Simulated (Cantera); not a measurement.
A Cantera script and what it prints.

```python
import numpy as np
import cantera as ct

gas_names = """
    C CH CH2 CH3 CH2OH CH3O CH4 CH3OH CO CO2 COOH C2 C2H CHCO,ketyl C2H2,acetylene C2H2,vinylidene
    CH2CO,ketene C2H3,vinyl CH3CO,acetyl C2H4 C2H4O,ethylen CH3CHO,ethanal CH3COOH (HCOOH)2 C2H5 C2H6
    CH3OCH3 C2H5OH C2O C3 C3H3,propargyl C3H4,allene C3H4,propyne C3H4,cyclo- C3H5,allyl C3H6,propylene
    C3H6,cyclo- C3H6O C3H7,n-propyl C3H7,i-propyl C3H8 C3H8O,1propanol C3H8O,2propanol C3O2 C4 C4H2
    C4H4,1,3-cyclo- C4H6,butadiene C4H6,2-butyne C4H6,cyclo- C4H8,1-butene C4H8,cis2-buten
    C4H8,tr2-butene C4H8,isobutene C4H8,cyclo- (CH3COOH)2 C4H9,n-butyl C4H9,i-butyl C4H9,s-butyl
    C4H9,t-butyl C4H10,isobutane C4H10,n-butane C5 C5H6,1,3cyclo- C5H8,cyclo- C5H10,1-pentene
    C5H10,cyclo- C5H11,pentyl C5H11,t-pentyl C5H12,n-pentane C5H12,i-pentane CH3C(CH3)2CH3 C6H2
    C6H5,phenyl C6H5O,phenoxy C6H6 C6H5OH,phenol C6H10,cyclo- C6H12,1-hexene C6H12,cyclo- C6H13,n-hexyl
    C7H7,benzyl C7H8 C7H8O,cresol C7H14,1-heptene C7H15,n-heptyl C7H16,n-heptane C8H8,styrene
    C8H10,ethylbenz C8H16,1-octene C8H17,n-octyl C8H18,isooctane C8H18,n-octane C9H19,n-nonyl
    C10H8,naphthale C10H21,n-decyl C12H9,o-bipheny C12H10,bipheny H HCO HO2 H2 HCHO,formaldehy HCOOH H2O
    H2O2 O OH O2 O3 Si SiC SiC2 SiC4H12 SiH SiH2 SiH3 SiH4 SiO SiO2 Si2 Si2C Si3
""".split()
cond_names = """
    C(gr) C6H6(L) C7H8(L) C8H18(L),n-octa H2O(s) H2O(L) Si(cr) Si(L) SiC(b) SiO2(Lqz) SiO2(hqz) SiO2(L)
""".split()


def load(file, names, dense=False):
    # The tables refer to 1 bar. Condensed volumes are neglected.
    table = {s.name: s for s in ct.Species.list_from_file(file)}
    out = []
    for n in names:
        d = dict(table[n].input_data)
        d["thermo"] = dict(d["thermo"], **{"reference-pressure": 1e5})
        if dense:
            d["equation-of-state"] = {"model": "constant-volume", "density": "1e6 g/cm^3"}
        out.append(ct.Species.from_dict(d))
    return out


gas = ct.Solution(thermo="ideal-gas", species=load("nasa_gas.yaml", gas_names))
cond = {s.name: ct.Solution(thermo="fixed-stoichiometry", species=[s], name=s.name)
        for s in load("nasa_condensed.yaml", cond_names, dense=True)}
atoms = {
    'SiC': {'Si': 1, 'C': 1},
    'CO2': {'C': 1, 'O': 2},
    'H2': {'H': 2},
}
top_T = {'C(gr)': 4500, 'SiC(b)': 3050}  # K; cautious upper limits of use, not melting points


def equilibrate(T, P, feed):
    n = {}
    for name, mol in feed.items():
        for a, k in atoms[name].items():
            n[a] = n.get(a, 0.0) + k * mol
    gas.TPX = T, P, n
    mass = sum(n.values()) * gas.mean_molecular_weight
    gas.equilibrate("TP")
    valid = [c for c in cond.values() if c.min_temp <= T <= top_T.get(c.name, c.max_temp)]
    mix = ct.Mixture([(gas, mass / gas.mean_molecular_weight)] + [(c, 0.0) for c in valid])
    mix.T, mix.P = T, P
    mix.equilibrate("TP", solver="vcs", rtol=1e-11, max_steps=5000)
    return mix


results = []
P = 150  # Pa
for T in [1298, 1348, 1398, 1448, 1498, 1548, 1598, 1648, 1698, 1748, 1798]:
    for m in [0.056, 0.11, 0.21, 0.4, 0.78, 1.5, 2.9]:
        feed = {'SiC': 1, 'CO2': m, 'H2': 1.3}  # mol
        mix = equilibrate(T, P, feed)
        results.append((T, P, feed, dict(zip(mix.species_names, mix.species_moles))))

for T, P, feed, n in results:
    print(f"{T:7g} {feed['CO2']:10.4g}  " + (" + ".join(c for c in cond_names if n.get(c, 0) > 1e-12) or "gas only"))
```

Output:

```
   1298      0.056  SiC(b) + SiO2(hqz)
   1298       0.11  SiC(b) + SiO2(hqz)
   1298       0.21  SiC(b) + SiO2(hqz)
   1298        0.4  SiC(b) + SiO2(hqz)
   1298       0.78  C(gr) + SiC(b) + SiO2(hqz)
   1298        1.5  C(gr) + SiO2(hqz)
   1298        2.9  C(gr) + SiO2(hqz)
   1348      0.056  SiC(b) + SiO2(hqz)
   1348       0.11  SiC(b) + SiO2(hqz)
   1348       0.21  SiC(b) + SiO2(hqz)
   1348        0.4  SiC(b) + SiO2(hqz)
   1348       0.78  SiC(b) + SiO2(hqz)
   1348        1.5  SiC(b) + SiO2(hqz)
   1348        2.9  SiC(b) + SiO2(hqz)
   1398      0.056  SiC(b) + SiO2(hqz)
   1398       0.11  SiC(b) + SiO2(hqz)
   1398       0.21  SiC(b) + SiO2(hqz)
   1398        0.4  SiC(b) + SiO2(hqz)
   1398       0.78  SiC(b) + SiO2(hqz)
   1398        1.5  SiC(b) + SiO2(hqz)
   1398        2.9  SiC(b) + SiO2(hqz)
   1448      0.056  SiC(b)
   1448       0.11  SiC(b)
   1448       0.21  SiC(b) + SiO2(hqz)
   1448        0.4  SiC(b) + SiO2(hqz)
   1448       0.78  SiC(b) + SiO2(hqz)
   1448        1.5  SiC(b) + SiO2(hqz)
   1448        2.9  SiO2(hqz)
   1498      0.056  SiC(b)
   1498       0.11  SiC(b)
   1498       0.21  SiC(b)
   1498        0.4  SiC(b)
   1498       0.78  SiC(b) + SiO2(hqz)
   1498        1.5  SiC(b) + SiO2(hqz)
   1498        2.9  SiO2(hqz)
   1548      0.056  SiC(b)
   1548       0.11  SiC(b)
   1548       0.21  SiC(b)
   1548        0.4  SiC(b)
   1548       0.78  SiC(b)
   1548        1.5  SiC(b)
   1548        2.9  SiO2(hqz)
   1598      0.056  SiC(b)
   1598       0.11  SiC(b)
   1598       0.21  SiC(b)
   1598        0.4  SiC(b)
   1598       0.78  SiC(b)
   1598        1.5  SiC(b)
   1598        2.9  SiO2(hqz)
   1648      0.056  SiC(b)
   1648       0.11  SiC(b)
   1648       0.21  SiC(b)
   1648        0.4  SiC(b)
   1648       0.78  SiC(b)
   1648        1.5  SiC(b)
   1648        2.9  SiO2(hqz)
   1698      0.056  SiC(b)
   1698       0.11  SiC(b)
   1698       0.21  SiC(b)
   1698        0.4  SiC(b)
   1698       0.78  SiC(b)
   1698        1.5  SiC(b)
   1698        2.9  SiO2(L)
   1748      0.056  SiC(b)
   1748       0.11  SiC(b)
   1748       0.21  SiC(b)
   1748        0.4  SiC(b)
   1748       0.78  SiC(b)
   1748        1.5  SiC(b)
   1748        2.9  SiO2(L)
   1798      0.056  SiC(b)
   1798       0.11  SiC(b)
   1798       0.21  SiC(b)
   1798        0.4  SiC(b)
   1798       0.78  SiC(b)
   1798        1.5  SiC(b)
   1798        2.9  SiO2(L)
```

Cantera equilibrium calculation (NASA polynomials, part measured and part estimated; ideal gas, pure solids and liquids). Mutual solubility and eutectic melting of coexisting phases are not modelled. The tables hold silica as quartz up to 1696 K and as liquid above; real silica turns to tridymite and cristobalite and melts near 1996 K.
